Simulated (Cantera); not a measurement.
Input: 1 mol Si, 1.2 mol Br2, 3.9 mol N2, at 648 K and 735 Torr.

Cantera equilibrium calculation (NASA polynomials, part measured and part estimated; ideal gas, pure solids and liquids). Candidate condensed phases: Br2, Si, Si3N4; 13 gas species. N2 is the only nitrogen source here; it is nearly inert below about 1500 K, so the nitride shown seldom forms there in practice. Equilibrium is a limit: real reactors are often held back by kinetics, nucleation or transport.

Base state: N2 0.858, SiBr4 0.142 (mole fractions); condensed: Si3N4(s).

**Question.** What changes in the equilibrium state with this change: temperature from 648 K to 1598.15 K?

**Answer.** 
```tsv
species	before	after
N2	0.858	0.839
SiBr4	0.142	0.107
SiBr2	<1e-9	0.0318
SiBr3	<1e-9	0.0157
Br	<1e-9	0.00590
Br2	<1e-9	0.000143
Si3N4(s), mol	0.133	0.107
```
The tables' values for SiBr3 are old estimates; treat these amounts as uncertain.

**Question.** What changes in the equilibrium state with this change: Br2 from 1.2 to 0.58 mol?

**Answer.** 
```
species        before   after
-------------  ------  ------
N2              0.858   0.922
SiBr4           0.142  0.0780
Si3N4(s), mol   0.133   0.237
```
